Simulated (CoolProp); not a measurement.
The fluid at 244.49 K and 0.00584 MPa is compressed adiabatically to 0.026 MPa with isentropic efficiency 0.75. The same conditions are run with several fluids, on thermodynamics alone (safety and materials aside).

Model: reference Helmholtz-energy equation of state of each fluid (1-butene: Lemmon 2005; carbonyl sulfide: Lemmon 2006; R1234ze(E): Thol 2016; R21: Platzer 1990; C3F8 (R218): Lemmon 2006), in CoolProp. The equations of Platzer and Polt are older, rougher fits.

**Question.** Rank 1-butene, carbonyl sulfide, R1234ze(E), R21, C3F8 (R218) by work (kJ/kg), highest first.

**Answer.** carbonyl sulfide (78.9), 1-butene (77.9), R21 (43.7), R1234ze(E) (37.8), C3F8 (R218) (22.5)

| fluid | final temperature (K) | final density (kg/m³) |
|---|---|---|
| 1-butene | 299.9 | 0.589 |
| carbonyl sulfide | 358.7 | 0.525 |
| R1234ze(E) | 290.7 | 1.23 |
| R21 | 320.7 | 1.01 |
| C3F8 (R218) | 275.8 | 2.15 |
